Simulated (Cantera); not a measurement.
**Reactions in the system N-O-V**

Cantera with NASA thermochemical tables; ideal gases at 1 bar, condensed phases pure. Values are per mole of reaction as written; species without (g) are pure solids or liquids, kept so even where they would boil at 1 bar. VO: taken at fixed stoichiometry.

2 NO(g) + 2 V ⇌ 2 VO + N2(g)

```
T (K)  ΔH° (kJ)  ΔS° (J/K)  ΔG° (kJ)  log10 K
-----  --------  ---------  --------  -------
798     -1036.9     -192.4    -883.4    57.82
998     -1032.1     -187.0    -845.4    44.25
1198    -1026.7     -182.1    -808.5    35.25
1398    -1021.0     -177.7    -772.5    28.86
1598    -1014.9     -173.7    -737.4    24.10
```
